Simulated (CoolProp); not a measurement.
CF3OCH3 (HFE-143m) along the isotherm 146.85 °C: density (kg/m³) from the reference equation and from simpler models built on Tc = 104.8 °C, pc = 3.645 MPa, ω = 0.289; each cubic takes its own stable root.

The numbers come from the reference Helmholtz-energy equation of state, Akasaka 2012 in CoolProp.

```csv
p (MPa),phase,reference,van der Waals,Soave-Redlich-Kwong
0.554,gas,16.52,16.46,16.47
1.11,gas,34.57,34.34,34.34
1.66,gas,54.18,53.69,53.58
2.22,gas,76.36,75.59,75.12
2.77,gas,100.9,99.99,98.62
3.32,gas,129.0,128.5,125.0
3.88,supercritical,162.3,163.9,155.6
4.43,supercritical,201.4,209.3,190.2
4.98,supercritical,248.7,271.8,230.2
5.54,supercritical,307.0,341.4,276.2
6.09,supercritical,372.1,388.8,324.0
6.65,supercritical,438.9,420.9,370.7
7.2,supercritical,497.3,444.2,411.2
```
